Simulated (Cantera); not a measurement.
Cantera with NASA thermochemical tables; ideal gases at 1 bar, condensed phases pure. Values are per mole of reaction as written; species without (g) are pure solids or liquids, kept so even where they would boil at 1 bar.

Problem. Between 1300 and 2300 K, where is each reaction favourable under standard conditions?
- 2 NO2(g) + 2 B = B2O2(g) + 2 NO(g)

Solution. 
- 2 NO2(g) + 2 B = B2O2(g) + 2 NO(g): ΔG° is -569 kJ at 1300 K and -737 kJ at 2300 K; it stays negative (K > 1). ΔH° is -362 kJ and ΔS° 163 J/K at 2300 K.
